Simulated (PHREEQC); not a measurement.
## Metal-bearing waste water (model solution)

Dissolve 0.024 mol/kgw Al2(SO4)3, 0.0027 mol/kgw CaCl2, 0.0064 mol/kgw HCl and 0.23 mol/kgw NaCl at 25 °C. Closed to the air; pH follows from the charge balance.

The numbers come from PHREEQC with the ion-association model, wateq4f.dat.

Give the saturation index SI = log(IAP/K) of Gibbsite (Al(OH)3), Halite (NaCl), Gypsum (CaSO4:2H2O), Mirabilite (Na2SO4:10H2O), before anything precipitates. Which could form?

Gibbsite -3.51; Halite -3.17; Gypsum -0.94; Mirabilite -2.79. All of them are undersaturated. (pH 2.50.)

A positive SI says that a solid can form, not how fast.
